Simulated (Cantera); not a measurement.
What does this Cantera script print?

```python
import numpy as np
import cantera as ct

gas = ct.Solution("gri30.yaml")
gas.TPX = 475, 101325, {'CH4': 1, 'H2': 0.82, 'O2': 5.13, 'N2': 32.3}
inlet = ct.Reservoir(gas, clone=True)
gas.equilibrate("HP")  # start burning
reactor = ct.IdealGasConstPressureReactor(gas, energy="on", clone=False)
exhaust = ct.Reservoir(gas, clone=True)
tau = [0.25, 0.11, 0.046, 0.02, 0.0086, 0.0037, 0.0016, 0.00068, 0.00029, 0.00013, 5.4e-05, 2.3e-05][0]
for a, b in ((inlet, reactor), (reactor, exhaust)):
    ct.MassFlowController(a, b, mdot=lambda t: reactor.mass / tau)
net = ct.ReactorNet([reactor])
show = ['CH4', 'H2', 'O2', 'CH2CO', 'H2O2']

rows = []
print(f"{'tau/s':>10s}{'T/K':>9s}" + "".join(f"{s:>11s}" for s in show))
for tau in [0.25, 0.11, 0.046, 0.02, 0.0086, 0.0037, 0.0016, 0.00068, 0.00029, 0.00013, 5.4e-05, 2.3e-05]:
    net.initial_time = 0.0
    net.advance(30 * tau)
    before = gas.X
    net.advance(40 * tau)
    drift = np.max(np.abs(gas.X - before) / (gas.X + 1e-9))
    rows.append([gas.T, *gas[show].X, drift])
    print(f"{tau:10.3e}{gas.T:9.1f}" + "".join(f"{x:11.3e}" for x in gas[show].X))
```

Result:

```
     tau/s      T/K        CH4         H2         O2      CH2CO       H2O2
 2.500e-01   1250.2  4.430e-05  6.469e-05  7.029e-02  4.980e-08  2.494e-07
 1.100e-01   1246.2  7.943e-05  1.221e-04  7.053e-02  9.160e-08  4.000e-07
 4.600e-02   1237.9  1.526e-04  2.477e-04  7.103e-02  1.748e-07  6.939e-07
 2.000e-02   1220.0  3.212e-04  5.435e-04  7.217e-02  3.960e-07  1.346e-06
 8.600e-03    475.0  2.548e-02  2.089e-02  1.307e-01 -2.363e-19 -2.318e-18
 3.700e-03    475.0  2.548e-02  2.089e-02  1.307e-01 -1.306e-22 -1.281e-21
 1.600e-03    475.0  2.548e-02  2.089e-02  1.307e-01 -8.249e-24 -8.090e-23
 6.800e-04    475.0  2.548e-02  2.089e-02  1.307e-01 -5.210e-25 -5.110e-24
 2.900e-04    475.0  2.548e-02  2.089e-02  1.307e-01 -3.291e-26 -3.228e-25
 1.300e-04    475.0  2.548e-02  2.089e-02  1.307e-01 -2.079e-27 -2.039e-26
 5.400e-05    475.0  2.548e-02  2.089e-02  1.307e-01 -1.313e-28 -1.288e-27
 2.300e-05    475.0  2.548e-02  2.089e-02  1.307e-01 -8.295e-30 -8.134e-29
```

Cantera simulation using GRI-Mech 3.0 (53 species, 325 reactions); the numbers are that mechanism's predictions, not measurements.
